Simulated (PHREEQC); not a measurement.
Part of a PHREEQC output (ion-association model, phreeqc.dat) (species under 1e-09 mol/kgw left out):

```
Initial solution 1.

-----------------------------Solution composition------------------------------

	Elements           Molality       Moles

	B                 5.100e-05   5.100e-05
	F                 2.657e-01   2.657e-01
	S(6)              3.200e-02   3.200e-02
	Si                4.400e-02   4.400e-02

----------------------------Description of solution----------------------------

                                       pH  =   1.002      Charge balance
                                       pe  =   4.000
    Specific Conductance (µS/cm,  25°C)  = 36314
                        Density (g/cm³)  =   1.00342
                               Volume (L)  =   1.00617
                        Activity of water  =   0.996
                 Ionic strength (mol/kgw)  =   1.732e-01
                       Mass of water (kg)  =   1.000e+00
                 Total alkalinity (eq/kg)  =  -3.297e-01
                       Temperature (°C)  =  25.00
                  Electrical balance (eq)  =   5.754e-11
 Percent error, 100*(Cat-|An|)/(Cat+|An|)  =   0.00
                               Iterations  =  13
                                  Total H  = 1.111763e+02
                                  Total O  = 5.563937e+01

----------------------------Distribution of species----------------------------

                                               Log       Log       Log    mole V
   Species          Molality    Activity  Molality  Activity     Gamma  cm³/mol

   H+              1.240e-01   9.961e-02    -0.907    -1.002    -0.095      0.00
   H2O             5.551e+01   9.964e-01     1.744    -0.002     0.000     18.07
B             5.100e-05
   BF4-            3.997e-05   3.009e-05    -4.398    -4.522    -0.123     (0)
   H3BO3           9.266e-06   9.643e-06    -5.033    -5.016     0.017     39.23
   BF3OH-          1.543e-06   1.161e-06    -5.812    -5.935    -0.123     (0)
   BF2(OH)2-       2.212e-07   1.665e-07    -6.655    -6.779    -0.123     (0)
F             2.657e-01
   SiF6-2          4.272e-02   1.338e-02    -1.369    -1.874    -0.504     44.02
   HF              9.134e-03   9.505e-03    -2.039    -2.022     0.017     12.50
   F-              8.855e-05   6.363e-05    -4.053    -4.196    -0.144     -0.95
   BF4-            3.997e-05   3.009e-05    -4.398    -4.522    -0.123     (0)
   HF2-            3.083e-06   2.321e-06    -5.511    -5.634    -0.123     22.42
   BF3OH-          1.543e-06   1.161e-06    -5.812    -5.935    -0.123     (0)
   BF2(OH)2-       2.212e-07   1.665e-07    -6.655    -6.779    -0.123     (0)
S(6)          3.200e-02
   HSO4-           2.555e-02   1.924e-02    -1.593    -1.716    -0.123     40.62
   SO4-2           6.445e-03   1.986e-03    -2.191    -2.702    -0.511     15.96
Si            4.400e-02
   SiF6-2          4.272e-02   1.338e-02    -1.369    -1.874    -0.504     44.02
   H4SiO4          1.282e-03   1.334e-03    -2.892    -2.875     0.017     52.08

------------------------------Saturation indices-------------------------------

  Phase               SI** log IAP   log K(298 K,   1 atm)

  Chalcedony        0.68     -2.87   -3.55  SiO2
  H2(g)           -10.05    -13.15   -3.10  H2
  H2O(g)           -1.50     -0.00    1.50  H2O
  O2(g)           -63.18    -66.08   -2.89  O2
  Quartz            1.11     -2.87   -3.98  SiO2
  SiO2(a)          -0.16     -2.87   -2.71  SiO2

**For a gas, SI = log10(fugacity). Fugacity = pressure * phi / 1 atm.
  For ideal gases, phi = 1.
```

### Question
What share of the B does its main species hold, and what mean charge does dissolved B carry?

### Answer
BF4- holds 78 % of the B; over all its species the charge per B is -0.82.

Precipitation was switched off in this run. The solution is supersaturated, for example in Quartz (slow to form), Chalcedony (slow to form), so a real one may precipitate; this is no full list. SiF6-2 is the database's only silicon fluoride. Real BF4- forms and hydrolyses slowly; the run takes it at equilibrium. Rows of some solids may be left out of the saturation table. The pe isn't typed and stays at its default of 4, so the indices of metals, sulfur and redox gases mean little. The printed conductance leaves out ions that have no diffusion coefficient in the database.
